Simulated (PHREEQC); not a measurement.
Solution (25 °C): 2.1 mol NaBr, 0.022 mol Na2B4O7 and 0.51 mol KBr per kg of water. Closed to the air; pH follows from the charge balance.

Model: Pitzer model, pitzer.dat, run in PHREEQC.

```json
[
 {"quantity": "pH", "before": "9.05", "after": "8.75"},
 {"quantity": "B(OH)4- (mol/kgw)", "before": "0.0343", "after": "0.0353"},
 {"quantity": "B(OH)3 (mol/kgw)", "before": "0.0322", "after": "0.0329"},
 {"quantity": "B4O5(OH)4-2 (mol/kgw)", "before": "0.00373", "after": "0.00308"},
 {"quantity": "SI of Borax (Na2(B4O5(OH)4):8H2O)", "before": "-0.97", "after": "-0.93"},
 {"quantity": "SI of Boric_acid,s (B(OH)3)", "before": "-1.71", "after": "-1.53"}
]
```

Question: Name the change that produced these shifts.
A. Na2B4O7 from 0.022 to 0.0022 mol/kgw
B. diluted 100-fold with water
C. NaBr replaced by NaOH at the same molality
D. diluted 2-fold with water
E. NaBr replaced by NaCl at the same molality

Answer: E, NaBr replaced by NaCl at the same molality

No solid was allowed to form. In brines, pH and single-ion activities rest on the MacInnes convention.
